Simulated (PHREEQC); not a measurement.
Part of a PHREEQC output (ion-association model, phreeqc.dat) (species under 1e-09 mol/kgw left out):

```
Initial solution 1.

-----------------------------Solution composition------------------------------

	Elements           Molality       Moles

	C(4)              7.465e-03   7.465e-03
	K                 1.480e-02   1.480e-02
	N(-3)             1.400e-02   1.400e-02

----------------------------Description of solution----------------------------

                                       pH  =  11.105      Charge balance
                                       pe  =   4.000
    Specific Conductance (µS/cm,  20°C)  = 1782
                        Density (g/cm³)  =   0.99904
                               Volume (L)  =   1.00225
                        Activity of water  =   0.999
                 Ionic strength (mol/kgw)  =   2.176e-02
                       Mass of water (kg)  =   1.000e+00
                 Total alkalinity (eq/kg)  =   2.880e-02
                       Total CO2 (mol/kg)  =   7.465e-03
                       Temperature (°C)  =  20.00
                  Electrical balance (eq)  =   1.019e-17
 Percent error, 100*(Cat-|An|)/(Cat+|An|)  =   0.00
                               Iterations  =   9
                                  Total H  = 1.110566e+02
                                  Total O  = 5.552962e+01

----------------------------Distribution of species----------------------------

                                               Log       Log       Log    mole V
   Species          Molality    Activity  Molality  Activity     Gamma  cm³/mol

   OH-             1.009e-03   8.714e-04    -2.996    -3.060    -0.064     -4.20
   H2O             5.551e+01   9.994e-01     1.744    -0.000     0.000     18.05
C(4)          7.465e-03
   CO3-2           6.642e-03   3.852e-03    -2.178    -2.414    -0.237     -5.31
   HCO3-           8.229e-04   7.181e-04    -3.085    -3.144    -0.059     24.43
   CO2             1.352e-08   1.359e-08    -7.869    -7.867     0.002     34.19
K             1.480e-02
   K+              1.480e-02   1.279e-02    -1.830    -1.893    -0.063      8.93
N(-3)         1.400e-02
   NH3             1.368e-02   1.375e-02    -1.864    -1.862     0.002     24.19
   NH4+            3.164e-04   2.714e-04    -3.500    -3.566    -0.067     17.89

------------------------------Saturation indices-------------------------------

  Phase               SI** log IAP   log K(293 K,   1 atm)

  CO2(g)           -6.46     -7.87   -1.41  CO2
  H2(g)           -30.25    -33.34   -3.09  H2
  H2O(g)           -1.63     -0.00    1.63  H2O
  NH3(g)           -3.76     -1.86    1.90  NH3
  O2(g)           -24.49    -27.35   -2.85  O2

**For a gas, SI = log10(fugacity). Fugacity = pressure * phi / 1 atm.
  For ideal gases, phi = 1.
```

Problem. What share of the N does its main species hold, and what mean charge does dissolved N carry?

Solution. NH3 holds 98 % of the N; over all its species the charge per N is 0.02.

This is a speciation only: nothing precipitates in the calculation. Rows of some solids may be left out of the saturation table. The pe isn't typed and stays at its default of 4, so the indices of metals, sulfur and redox gases mean little.
